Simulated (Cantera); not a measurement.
Cantera run:

```python
import numpy as np
import cantera as ct

gas_names = """
    H2 O3 KOH
""".split()
cond_names = """
    K(cr) K(L)
""".split()


# ... load() reads the species with a 1 bar reference pressure and builds the phases ...
species = {s.name: s for s in load("nasa_gas.yaml", gas_names) + load("nasa_condensed.yaml", cond_names)}
# Each term lists the table entries of one substance; the one whose range holds T is used.
reactions = {
    '6 K + 3 H2(g) + 2 O3(g) = 6 KOH(g)':
        [(-6, ['K(cr)', 'K(L)']), (-3, ['H2']), (-2, ['O3']), (6, ['KOH'])],
}


def pick(names, T):
    return next(species[n] for n in names if species[n].thermo.min_temp <= T <= species[n].thermo.max_temp)


results = []
for label, terms in reactions.items():
    print(label)
    print("     T/K   dH/kJ  dS/(J/K)   dG/kJ   log10 K")
    for T in [798, 873, 948, 1023, 1098, 1173]:
        used = [(nu, pick(names, T)) for nu, names in terms]
        dH = sum(nu * s.thermo.h(T) for nu, s in used) / 1e6
        dS = sum(nu * s.thermo.s(T) for nu, s in used) / 1e3
        dG = dH - T * dS / 1e3
        logK = -dG * 1e6 / (ct.gas_constant * T * np.log(10))
        results.append((label, T, dH, dS, dG, logK, [s.name for _, s in used]))
        print(f"{T:8g} {dH:8.1f} {dS:8.1f} {dG:8.1f} {logK:8.2f}")
```

It prints:

```
6 K + 3 H2(g) + 2 O3(g) = 6 KOH(g)
     T/K   dH/kJ  dS/(J/K)   dG/kJ   log10 K
     798  -1721.2     63.1  -1771.6   115.96
     873  -1725.3     58.3  -1776.2   106.27
     948  -1729.4     53.7  -1780.4    98.10
    1023  -1733.8     49.3  -1784.2    91.10
    1098  -1738.3     45.1  -1787.8    85.05
    1173  -1743.0     40.9  -1791.0    79.75
```

Cantera with NASA thermochemical tables; ideal gases at 1 bar, condensed phases pure. Condensed species are held in their standard states even where they would react or evaporate.
